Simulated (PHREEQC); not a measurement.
Part of a PHREEQC output (ion-association model, wateq4f.dat) (species under 1e-09 mol/kgw left out):

```
Initial solution 1.

-----------------------------Solution composition------------------------------

	Elements           Molality       Moles

	Cl                2.200e-02   2.200e-02
	Ni                2.700e-02   2.700e-02
	S(6)              2.731e-02   2.731e-02
	Zn                3.100e-04   3.100e-04

----------------------------Description of solution----------------------------

                                       pH  =   1.916      Charge balance
                                       pe  =   4.000
                        Activity of water  =   0.999
                 Ionic strength (mol/kgw)  =   8.659e-02
                       Mass of water (kg)  =   1.000e+00
                 Total alkalinity (eq/kg)  =  -2.200e-02
                       Temperature (°C)  =  25.00
                  Electrical balance (eq)  =   7.554e-13
 Percent error, 100*(Cat-|An|)/(Cat+|An|)  =   0.00
                               Iterations  =   9
                                  Total H  = 1.110344e+02
                                  Total O  = 5.561546e+01

----------------------------Distribution of species----------------------------

                                               Log       Log       Log    mole V
   Species          Molality    Activity  Molality  Activity     Gamma  cm³/mol

   H+              1.459e-02   1.213e-02    -1.836    -1.916    -0.080      0.00
   H2O             5.551e+01   9.986e-01     1.744    -0.001     0.000     18.07
Cl            2.200e-02
   Cl-             2.156e-02   1.670e-02    -1.666    -1.777    -0.111     (0)
   NiCl+           4.013e-04   3.167e-04    -3.397    -3.499    -0.103     (0)
   NiCl2           1.883e-05   1.921e-05    -4.725    -4.717     0.009     (0)
   ZnCl+           4.816e-06   3.754e-06    -5.317    -5.426    -0.108     (0)
   ZnCl2           6.435e-08   6.565e-08    -7.191    -7.183     0.009     (0)
   ZnCl3-          1.578e-09   1.230e-09    -8.802    -8.910    -0.108     (0)
Ni            2.700e-02
   Ni+2            1.945e-02   7.551e-03    -1.711    -2.122    -0.411     (0)
   NiSO4           7.129e-03   7.273e-03    -2.147    -2.138     0.009     (0)
   NiCl+           4.013e-04   3.167e-04    -3.397    -3.499    -0.103     (0)
   NiCl2           1.883e-05   1.921e-05    -4.725    -4.717     0.009     (0)
   Ni(SO4)2-2      4.969e-06   1.929e-06    -5.304    -5.715    -0.411     (0)
S(6)          2.731e-02
   SO4-2           1.265e-02   4.940e-03    -1.898    -2.306    -0.408     (0)
   HSO4-           7.411e-03   5.825e-03    -2.130    -2.235    -0.105     (0)
   NiSO4           7.129e-03   7.273e-03    -2.147    -2.138     0.009     (0)
   ZnSO4           9.480e-05   9.671e-05    -4.023    -4.015     0.009     (0)
   Zn(SO4)2-2      1.000e-05   3.883e-06    -5.000    -5.411    -0.411     (0)
   Ni(SO4)2-2      4.969e-06   1.929e-06    -5.304    -5.715    -0.411     (0)
Zn            3.100e-04
   Zn+2            2.003e-04   8.351e-05    -3.698    -4.078    -0.380     (0)
   ZnSO4           9.480e-05   9.671e-05    -4.023    -4.015     0.009     (0)
   Zn(SO4)2-2      1.000e-05   3.883e-06    -5.000    -5.411    -0.411     (0)
   ZnCl+           4.816e-06   3.754e-06    -5.317    -5.426    -0.108     (0)
   ZnCl2           6.435e-08   6.565e-08    -7.191    -7.183     0.009     (0)
   ZnCl3-          1.578e-09   1.230e-09    -8.802    -8.910    -0.108     (0)

------------------------------Saturation indices-------------------------------

  Phase               SI** log IAP   log K(298 K,   1 atm)

  Bianchite        -4.62     -6.39   -1.76  ZnSO4:6H2O
  Bunsenite       -10.74      1.71   12.45  NiO
  Goslarite        -4.43     -6.39   -1.96  ZnSO4:7H2O
  H2(g)           -11.83    -14.98   -3.15  H2
  H2O(g)           -1.51     -0.00    1.51  H2O
  Morenosite       -2.07     -4.43   -2.36  NiSO4:7H2O
  Ni(OH)2          -9.09      1.71   10.80  Ni(OH)2
  Ni4(OH)6SO4     -31.30      0.70   32.00  Ni4(OH)6SO4
  O2(g)           -59.52    -62.42   -2.89  O2
  Retgersite       -2.39     -4.43   -2.04  NiSO4:6H2O
  Zincite(c)      -11.39     -0.25   11.14  ZnO
  Zincosite        -9.39     -6.38    3.01  ZnSO4
  Zn(OH)2-a       -12.70     -0.25   12.45  Zn(OH)2
  Zn(OH)2-b       -12.00     -0.25   11.75  Zn(OH)2
  Zn(OH)2-c       -12.45     -0.25   12.20  Zn(OH)2
  Zn(OH)2-e       -11.75     -0.25   11.50  Zn(OH)2
  Zn(OH)2-g       -11.96     -0.25   11.71  Zn(OH)2
  Zn2(OH)2SO4     -14.13     -6.63    7.50  Zn2(OH)2SO4
  Zn2(OH)3Cl      -19.39     -4.19   15.20  Zn2(OH)3Cl
  Zn3O(SO4)2      -32.04    -13.02   19.02  ZnO:2ZnSO4
  Zn4(OH)6SO4     -35.53     -7.13   28.40  Zn4(OH)6SO4
  Zn5(OH)8Cl2     -47.12     -8.62   38.50  Zn5(OH)8Cl2
  ZnCl2           -14.66     -7.63    7.03  ZnCl2
  ZnMetal         -37.84    -12.08   25.76  Zn
  ZnO(a)          -11.56     -0.25   11.31  ZnO
  ZnSO4:H2O        -5.82     -6.39   -0.57  ZnSO4:H2O

**For a gas, SI = log10(fugacity). Fugacity = pressure * phi / 1 atm.
  For ideal gases, phi = 1.
```

What share of the Cl does its main species hold, and what mean charge does dissolved Cl carry?

Cl- holds 98 % of the Cl; over all its species the charge per Cl is -0.96.

This is a speciation only: nothing precipitates in the calculation. Rows of some solids may be left out of the saturation table. The pe isn't typed and stays at its default of 4, so the indices of metals, sulfur and redox gases mean little.
